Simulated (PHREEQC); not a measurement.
Part of a PHREEQC output (ion-association model, phreeqc.dat) (species under 1e-09 mol/kgw left out):

```
Initial solution 1.

-----------------------------Solution composition------------------------------

	Elements           Molality       Moles

	F                 1.000e-04   1.000e-04
	Na                2.900e-03   2.900e-03
	P                 2.800e-03   2.800e-03

----------------------------Description of solution----------------------------

                                       pH  =   4.930      Charge balance
                                       pe  =   4.000
    Specific Conductance (µS/cm,  20°C)  = 209
                        Density (g/cm³)  =   1.00070
                               Volume (L)  =   0.99964
                        Activity of water  =   1.000
                 Ionic strength (mol/kgw)  =   2.930e-03
                       Mass of water (kg)  =   1.000e+00
                 Total alkalinity (eq/kg)  =  -1.677e-17
                       Temperature (°C)  =  20.00
                           Pressure (atm)  = 50.00
                  Electrical balance (eq)  =   3.495e-17
 Percent error, 100*(Cat-|An|)/(Cat+|An|)  =   0.00
                               Iterations  =   9
                                  Total H  = 1.110180e+02
                                  Total O  = 5.551742e+01

----------------------------Distribution of species----------------------------

                                               Log       Log       Log    mole V
   Species          Molality    Activity  Molality  Activity     Gamma  cm³/mol

   H+              1.239e-05   1.174e-05    -4.907    -4.930    -0.024      0.00
   H2O             5.551e+01   9.999e-01     1.744    -0.000     0.000     18.01
F             1.000e-04
   F-              9.840e-05   9.275e-05    -4.007    -4.033    -0.026     -1.22
   HF              1.452e-06   1.453e-06    -5.838    -5.838     0.000     12.37
   NaF             1.430e-07   1.431e-07    -6.845    -6.844     0.000      7.22
Na            2.900e-03
   Na+             2.900e-03   2.736e-03    -2.538    -2.563    -0.025     -1.57
   NaF             1.430e-07   1.431e-07    -6.845    -6.844     0.000      7.22
   NaHPO4-         7.587e-08   7.164e-08    -7.120    -7.145    -0.025     33.69
P             2.800e-03
   H2PO4-          2.778e-03   2.623e-03    -2.556    -2.581    -0.025     33.28
   HPO4-2          1.792e-05   1.422e-05    -4.747    -4.847    -0.100      7.13
   H3PO4           4.147e-06   4.150e-06    -5.382    -5.382     0.000     46.90
   NaHPO4-         7.587e-08   7.164e-08    -7.120    -7.145    -0.025     33.69

------------------------------Saturation indices-------------------------------

  Phase               SI** log IAP   log K(293 K,  50 atm)

  H2(g)           -17.90    -21.01   -3.11  H2
  H2O(g)           -1.62     -0.00    1.62  H2O
  O2(g)           -49.16    -52.04   -2.88  O2

**For a gas, SI = log10(fugacity). Fugacity = pressure * phi / 1 atm.
  For ideal gases, phi = 1.
```

Task: What share of the F does its main species hold, and what mean charge does dissolved F carry?

Result: F- holds 98 % of the F; over all its species the charge per F is -0.98.

No solid was allowed to form. Under pressure, the constants of complexes without a molar volume in the database are unreliable. Rows of some solids may be left out of the saturation table. The pe isn't typed and stays at its default of 4, so the indices of metals, sulfur and redox gases mean little. Solids without a molar volume get a wrong pressure term in the table.
